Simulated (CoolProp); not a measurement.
A single-stage vapour-compression cycle with R1234yf: evaporating at 245.15 K (dew point), condensing at 296.15 K (bubble point), superheat 10 K, subcooling 5 K, compressor efficiency 0.6, no pressure losses. Each further row changes one setting.

Values from CoolProp's reference Helmholtz-energy equation of state, Lemmon 2022.

```csv
case,cooling COP,pressure ratio,discharge temperature (K),refrigerating effect (kJ/kg),volumetric capacity (kJ/m³)
as stated,2.33,5.97,325.9,129,781
evaporating temperature 250.15 K,___,4.83,___,___,980
condensing temperature 291.15 K,2.67,5.17,320.0,136,822
subcooling 10 K,2.45,5.97,325.9,136,822
superheat 20 K,2.37,5.97,336.7,137,___
compressor efficiency 0.5,1.94,5.97,336.7,129,781
```

**Question.** Fill in the missing entries.

**Answer.** 
- evaporating temperature 250.15 K, cooling COP: 2.70
- evaporating temperature 250.15 K, discharge temperature (K): 323.1
- evaporating temperature 250.15 K, refrigerating effect (kJ/kg): 133
- superheat 20 K, volumetric capacity (kJ/m³): 796
